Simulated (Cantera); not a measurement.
Input: 1 mol Al2O3, 0.3 mol MgO, 0.45 mol H2O, held at 2098 K and 0.00133 bar.

Equilibrium computed with Cantera from the NASA thermochemical tables; the gas is ideal and each condensed phase is pure. Candidate condensed phases: Al, Al2O3, H2O, Mg, MgAl2O4, MgO, Mg(OH)2; 25 gas species. Mutual solubility and eutectic melting of coexisting phases are not modelled. Condensed phases not in the tables: alloys, solid solutions and most ternary compounds. Kinetics and transport are ignored.

Base state: H2O 0.833, H2 0.0744, O2 0.0321, OH 0.0305, H 0.0230, O 0.00673, Mg 0.000253, AlO2H 2.73e-5 (mole fractions); condensed: Al2O3(s) + MgAl2O4(s).

Task: What changes in the equilibrium state with this change: pressure from 0.00133 bar to 0.000450 bar?

Result: 
```
species            before    after
---------------  --------  -------
H2O                 0.833    0.755
H2                 0.0744   0.0989
H                  0.0230   0.0456
O                 0.00673   0.0136
O2                 0.0321   0.0443
OH                 0.0305   0.0413
AlO2H             2.73e-5  4.48e-5
Mg               0.000253  0.00110
MgO               6.37e-6  1.89e-5
MgOH              1.53e-5  3.04e-5
Al2O3(s), mol       0.700    0.701
MgAl2O4(s), mol     0.300    0.299
```
